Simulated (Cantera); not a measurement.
Cantera run, input and output.

```python
import numpy as np
import cantera as ct

gas = ct.Solution("gri30.yaml")
gas.TPX = 2925, 13332, {'CH4': 0.0041, 'H2': 1, 'CO2': 0.0084, 'N2': 0.0057}
reactor = ct.IdealGasConstPressureReactor(gas, energy="off", clone=False)
net = ct.ReactorNet([reactor])
net.rtol, net.atol = 1e-08, 1e-18
show = ['CH4', 'H2', 'CO2', 'C2H', 'CH2CO', 'CH2O', 'C2H2']
times = np.geomspace(2e-05, 80, 14)

steps = ct.SolutionArray(gas, extra=["t"])
rows = []
print(f"{'t/s':>10s}{'T/K':>9s}{'P/Pa':>11s}" + "".join(f"{s:>11s}" for s in show))
for t in times:
    while net.time < t:
        t_next = net.step()
        steps.append(gas.state, t=t_next)
    rows.append([np.interp(t, steps.t, y) for y in (steps.T, steps.P, *steps(*show).X.T)])
    print(f"{t:10.3e}{rows[-1][0]:9.1f}{rows[-1][1]:11.4g}" + "".join(f"{x:11.3e}" for x in rows[-1][2:]))
rate = np.gradient(steps.T, steps.t)
print("integrator steps:", len(steps.t))
if steps.T.max() > steps.T[0] + 200:
    print(f"time of steepest temperature rise: {steps.t[rate.argmax()]:.4e} s")
gas.TPX = 2925, 13332, {'CH4': 0.0041, 'H2': 1, 'CO2': 0.0084, 'N2': 0.0057}
gas.equilibrate("TP")
print(f"equilibrium (TP): T = {gas.T:.1f} K  " + "  ".join(f"{s} {gas[s].X[0]:.3e}" for s in show))
```

It prints:

```
       t/s      T/K       P/Pa        CH4         H2        CO2        C2H      CH2CO       CH2O       C2H2
 2.000e-05   2925.0  1.333e+04  3.427e-03  9.735e-01  7.541e-03  2.345e-09  1.389e-09  9.623e-08  1.842e-06
 6.440e-05   2925.0  1.333e+04  2.650e-03  9.544e-01  3.534e-03  2.070e-07  2.873e-08  2.342e-07  5.478e-05
 2.074e-04   2925.0  1.333e+04  1.039e-03  9.215e-01  1.659e-05  6.793e-06  1.655e-07  3.009e-07  7.529e-04
 6.677e-04   2925.0  1.333e+04  1.319e-04  8.884e-01  9.054e-06  1.784e-05  2.284e-07  8.442e-08  1.159e-03
 2.150e-03   2925.0  1.333e+04  1.605e-05  8.337e-01  7.443e-06  5.947e-06  3.410e-08  1.957e-08  2.215e-04
 6.923e-03   2925.0  1.333e+04  8.196e-11  7.434e-01  6.544e-06  2.396e-12  1.384e-14  6.080e-10  4.888e-11
 2.229e-02   2925.0  1.333e+04  1.698e-11  6.961e-01  6.386e-06  2.113e-14  1.594e-15  3.950e-10  3.358e-13
 7.178e-02   2925.0  1.333e+04  1.634e-11  6.945e-01  6.383e-06  2.048e-14  1.538e-15  3.898e-10  3.230e-13
 2.311e-01   2925.0  1.333e+04  1.634e-11  6.945e-01  6.383e-06  2.047e-14  1.537e-15  3.898e-10  3.229e-13
 7.442e-01   2925.0  1.333e+04  1.634e-11  6.945e-01  6.383e-06  2.047e-14  1.537e-15  3.898e-10  3.229e-13
 2.396e+00   2925.0  1.333e+04  1.634e-11  6.945e-01  6.383e-06  2.047e-14  1.537e-15  3.898e-10  3.229e-13
 7.716e+00   2925.0  1.333e+04  1.634e-11  6.945e-01  6.383e-06  2.047e-14  1.537e-15  3.898e-10  3.229e-13
 2.485e+01   2925.0  1.333e+04  1.634e-11  6.945e-01  6.383e-06  2.047e-14  1.537e-15  3.898e-10  3.229e-13
 8.000e+01   2925.0  1.333e+04  1.634e-11  6.945e-01  6.383e-06  2.047e-14  1.537e-15  3.898e-10  3.229e-13
integrator steps: 1936
equilibrium (TP): T = 2925.0 K  CH4 1.679e-11  H2 6.945e-01  CO2 6.383e-06  C2H 2.101e-14  CH2CO 1.579e-15  CH2O 3.898e-10  C2H2 3.313e-13
```

Computed with Cantera and GRI-Mech 3.0 (53 species, 325 reactions).
